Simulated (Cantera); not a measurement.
What does this Cantera script print?

```python
import numpy as np
import cantera as ct

gas = ct.Solution("gri30.yaml")
gas.TP = 300, 290000
flame = ct.CounterflowDiffusionFlame(gas, width=0.02)
flame.fuel_inlet.X, flame.fuel_inlet.T = {'C2H4': 1}, 575
flame.oxidizer_inlet.X, flame.oxidizer_inlet.T = {'O2': 0.25, 'N2': 0.75}, 823
flame.set_refine_criteria(ratio=3, slope=0.12, curve=0.24, prune=0.03)
show = ['OH', 'H', 'NO', 'CO', 'C2H2']

rows = []
print(f"{'mdot':>8s}{'a_max':>10s}{'a_mean':>10s}{'Tmax/K':>9s}" + "".join(f"{s:>11s}" for s in show) + "   (peak mole fractions)")
for i, mdot in enumerate([0.72, 0.95, 1.2, 1.6, 2.1, 2.8, 3.6, 4.7, 6.1]):  # kg/m2/s on the oxidiser side
    flame.oxidizer_inlet.mdot, flame.fuel_inlet.mdot = mdot, 1.2 * mdot
    flame.solve(loglevel=0, auto=(i == 0))
    if flame.T.max() < max(575, 823) + 100:
        print(f"{mdot:8.3g}  no burning solution found from the previous one")
        break
    dT = np.abs(np.gradient(flame.T, flame.grid))
    rows.append([flame.strain_rate("max"), flame.strain_rate("mean"), flame.T.max(),
                 *(flame.X[gas.species_index(s)].max() for s in show), max(dT[0], dT[-1]) / dT.max()])
    print(f"{mdot:8.3g}{rows[-1][0]:10.1f}{rows[-1][1]:10.1f}{rows[-1][2]:9.1f}" + "".join(f"{x:11.3e}" for x in rows[-1][3:-1]))
```

Output:

```
    mdot     a_max    a_mean   Tmax/K         OH          H         NO         CO       C2H2   (peak mole fractions)
    0.72     290.6      54.7   2672.7  1.531e-02  5.962e-03  2.611e-03  1.668e-01  1.083e-01
    0.95     380.2      72.1   2659.7  1.538e-02  6.075e-03  2.175e-03  1.626e-01  1.088e-01
     1.2     477.1      91.1   2646.5  1.542e-02  6.164e-03  1.867e-03  1.589e-01  1.088e-01
     1.6     630.6     121.5   2628.5  1.547e-02  6.300e-03  1.571e-03  1.545e-01  1.090e-01
     2.1     820.7     159.4   2610.9  1.556e-02  6.468e-03  1.366e-03  1.508e-01  1.092e-01
     2.8    1084.3     212.6   2592.6  1.567e-02  6.685e-03  1.207e-03  1.470e-01  1.090e-01
     3.6    1382.5     273.3   2578.6  1.577e-02  6.913e-03  1.102e-03  1.441e-01  1.091e-01
     4.7    1790.1     356.9   2564.9  1.587e-02  7.171e-03  1.009e-03  1.412e-01  1.088e-01
     6.1    2301.4     463.2   2552.2  1.593e-02  7.439e-03  9.301e-04  1.385e-01  1.084e-01
```

Detailed kinetics in Cantera: GRI-Mech 3.0 (53 species, 325 reactions). GRI-Mech 3.0 was tuned for natural gas; its chemistry of ethylene as a main component is partial and can be far from experiment. GRI-Mech 3.0 has no aromatics or soot, which form on the fuel side of real flames. The maximum strain rate includes the flame's own expansion and is several times the mean.
